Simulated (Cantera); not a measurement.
A Cantera script and its output.

```python
import numpy as np
import cantera as ct

gas = ct.Solution("gri30.yaml")
gas.TPX = 1723, 101325, {'CH4': 1, 'CO2': 2.9, 'N2': 0.032}
inlet = ct.Reservoir(gas, clone=True)

reactor = ct.IdealGasConstPressureReactor(gas, energy="off", clone=False)
exhaust = ct.Reservoir(gas, clone=True)
tau = [23, 3.9, 0.67, 0.12, 0.02, 0.0034, 0.00059][0]
for a, b in ((inlet, reactor), (reactor, exhaust)):
    ct.MassFlowController(a, b, mdot=lambda t: reactor.mass / tau)
net = ct.ReactorNet([reactor])
show = ['CH4', 'CO2', 'H2O', 'CH2O', 'HCO']

rows = []
print(f"{'tau/s':>10s}{'T/K':>9s}" + "".join(f"{s:>11s}" for s in show))
for tau in [23, 3.9, 0.67, 0.12, 0.02, 0.0034, 0.00059]:
    net.initial_time = 0.0
    net.advance(30 * tau)
    before = gas.X
    net.advance(40 * tau)
    drift = np.max(np.abs(gas.X - before) / (gas.X + 1e-9))
    rows.append([gas.T, *gas[show].X, drift])
    print(f"{tau:10.3e}{gas.T:9.1f}" + "".join(f"{x:11.3e}" for x in gas[show].X))
```

Result:

```
     tau/s      T/K        CH4        CO2        H2O       CH2O        HCO
 2.300e+01   1723.0  1.767e-03  1.524e-01  1.718e-01  3.172e-07  2.711e-08
 3.900e+00   1723.0  5.765e-03  1.642e-01  1.759e-01  1.134e-06  2.647e-08
 6.700e-01   1723.0  1.401e-02  2.066e-01  1.888e-01  4.340e-06  2.458e-08
 1.200e-01   1723.0  3.004e-02  3.029e-01  1.956e-01  1.662e-05  2.608e-08
 2.000e-02   1723.0  8.039e-02  4.779e-01  1.352e-01  3.688e-05  3.675e-08
 3.400e-03   1723.0  1.728e-01  6.598e-01  3.040e-02  4.749e-05  5.202e-08
 5.900e-04   1723.0  2.335e-01  7.268e-01  2.148e-03  4.857e-05  4.410e-08
```

Computed with Cantera and GRI-Mech 3.0 (53 species, 325 reactions).
